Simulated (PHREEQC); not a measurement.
0.39 g of hydrous ferric oxide (600 m²/g; 0.2 weak and 0.005 strong sites per Fe, Dzombak-Morel constants, diffuse double layer) in 1 kg of water with 0.05 mol/kgw of an inert sodium salt and 0.015 mmol/kgw CdCl2, 0.79 mmol/kgw NaH2PO4 and 0.0026 mmol/kgw Na2SO4, at 25 °C; the pH is set by adding NaOH or the inert anion's acid. Oxygen is held at 0.21 atm. No CO2 enters from the air. Precipitation was switched off in this run.

All values are PHREEQC results (ion-association model, wateq4f.dat), not measurements.

```json
[
 {"pH": "3", "Cd sorbed (%)": "0.0", "P sorbed (%)": "97.1", "S sorbed (%)": "2.8", "surface charge σ (C/m²)": "0.048", "surface potential ψ (mV)": "69"},
 {"pH": "3.38", "Cd sorbed (%)": "0.0", "P sorbed (%)": "96.9", "S sorbed (%)": "2.1", "surface charge σ (C/m²)": "0.043", "surface potential ψ (mV)": "65"},
 {"pH": "3.75", "Cd sorbed (%)": "0.0", "P sorbed (%)": "96.4", "S sorbed (%)": "1.3", "surface charge σ (C/m²)": "0.037", "surface potential ψ (mV)": "58"},
 {"pH": "4.12", "Cd sorbed (%)": "0.0", "P sorbed (%)": "95.4", "S sorbed (%)": "0.7", "surface charge σ (C/m²)": "0.029", "surface potential ψ (mV)": "48"},
 {"pH": "4.5", "Cd sorbed (%)": "0.2", "P sorbed (%)": "93.8", "S sorbed (%)": "0.3", "surface charge σ (C/m²)": "0.021", "surface potential ψ (mV)": "37"},
 {"pH": "4.88", "Cd sorbed (%)": "0.8", "P sorbed (%)": "91.6", "S sorbed (%)": "0.1", "surface charge σ (C/m²)": "0.013", "surface potential ψ (mV)": "24"},
 {"pH": "5.25", "Cd sorbed (%)": "4.4", "P sorbed (%)": "88.9", "S sorbed (%)": "0.1", "surface charge σ (C/m²)": "0.006", "surface potential ψ (mV)": "11"},
 {"pH": "5.62", "Cd sorbed (%)": "18.3", "P sorbed (%)": "85.5", "S sorbed (%)": "0.0", "surface charge σ (C/m²)": "-0.001", "surface potential ψ (mV)": "-2"},
 {"pH": "6", "Cd sorbed (%)": "49.4", "P sorbed (%)": "81.4", "S sorbed (%)": "0.0", "surface charge σ (C/m²)": "-0.008", "surface potential ψ (mV)": "-15"},
 {"pH": "6.38", "Cd sorbed (%)": "79.5", "P sorbed (%)": "76.8", "S sorbed (%)": "0.0", "surface charge σ (C/m²)": "-0.015", "surface potential ψ (mV)": "-28"},
 {"pH": "6.75", "Cd sorbed (%)": "94.3", "P sorbed (%)": "71.6", "S sorbed (%)": "0.0", "surface charge σ (C/m²)": "-0.021", "surface potential ψ (mV)": "-38"},
 {"pH": "7.12", "Cd sorbed (%)": "98.8", "P sorbed (%)": "65.9", "S sorbed (%)": "0.0", "surface charge σ (C/m²)": "-0.027", "surface potential ψ (mV)": "-46"},
 {"pH": "7.5", "Cd sorbed (%)": "99.8", "P sorbed (%)": "59.4", "S sorbed (%)": "0.0", "surface charge σ (C/m²)": "-0.032", "surface potential ψ (mV)": "-52"},
 {"pH": "7.88", "Cd sorbed (%)": "100.0", "P sorbed (%)": "51.9", "S sorbed (%)": "0.0", "surface charge σ (C/m²)": "-0.036", "surface potential ψ (mV)": "-57"},
 {"pH": "8.25", "Cd sorbed (%)": "100.0", "P sorbed (%)": "43.0", "S sorbed (%)": "0.0", "surface charge σ (C/m²)": "-0.041", "surface potential ψ (mV)": "-62"},
 {"pH": "8.62", "Cd sorbed (%)": "100.0", "P sorbed (%)": "33.0", "S sorbed (%)": "0.0", "surface charge σ (C/m²)": "-0.046", "surface potential ψ (mV)": "-68"},
 {"pH": "9", "Cd sorbed (%)": "100.0", "P sorbed (%)": "23.1", "S sorbed (%)": "0.0", "surface charge σ (C/m²)": "-0.053", "surface potential ψ (mV)": "-74"}
]
```

H3PO4, which wateq4f.dat lacks, is added to it with the constant of phreeqc.dat. The database has no phosphate complexes of Cd. The oxide is taken as insoluble; below pH 4 it would dissolve.
